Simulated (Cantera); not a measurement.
What does this Cantera script print?

```python
import numpy as np
import cantera as ct

gas_names = """
    O3 Na
""".split()
cond_names = """
    Na2SO4(V) Na2SO4(IV) Na2SO4(I) Na2SO4(L) S(cr1) S(cr2) S(L)
""".split()


# ... load() reads the species with a 1 bar reference pressure and builds the phases ...
species = {s.name: s for s in load("nasa_gas.yaml", gas_names) + load("nasa_condensed.yaml", cond_names)}
# Each term lists the table entries of one substance; the one whose range holds T is used.
reactions = {
    '3 Na2SO4 = 3 S + 4 O3(g) + 6 Na(g)':
        [(-3, ['Na2SO4(V)', 'Na2SO4(IV)', 'Na2SO4(I)', 'Na2SO4(L)']), (3, ['S(cr1)', 'S(cr2)', 'S(L)']), (4, ['O3']), (6, ['Na'])],
}


def pick(names, T):
    return next(species[n] for n in names if species[n].thermo.min_temp <= T <= species[n].thermo.max_temp)


results = []
for label, terms in reactions.items():
    print(label)
    print("     T/K   dH/kJ  dS/(J/K)   dG/kJ   log10 K")
    for T in [300, 475, 575, 675, 775, 875, 975]:
        used = [(nu, pick(names, T)) for nu, names in terms]
        dH = sum(nu * s.thermo.h(T) for nu, s in used) / 1e6
        dS = sum(nu * s.thermo.s(T) for nu, s in used) / 1e3
        dG = dH - T * dS / 1e3
        logK = -dG * 1e6 / (ct.gas_constant * T * np.log(10))
        results.append((label, T, dH, dS, dG, logK, [s.name for _, s in used]))
        print(f"{T:8g} {dH:8.1f} {dS:8.1f} {dG:8.1f} {logK:8.2f}")
```

Result:

```
3 Na2SO4 = 3 S + 4 O3(g) + 6 Na(g)
     T/K   dH/kJ  dS/(J/K)   dG/kJ   log10 K
     300   5374.4   1525.6   4916.7  -856.05
     475   5373.2   1522.3   4650.1  -511.35
     575   5334.1   1446.7   4502.2  -408.99
     675   5324.2   1430.9   4358.4  -337.26
     775   5312.2   1414.3   4216.1  -284.16
     875   5299.2   1398.6   4075.5  -243.29
     975   5285.4   1383.6   3936.4  -210.88
```

Cantera with NASA thermochemical tables; ideal gases at 1 bar, condensed phases pure. Condensed species are held in their standard states even where they would react or evaporate.
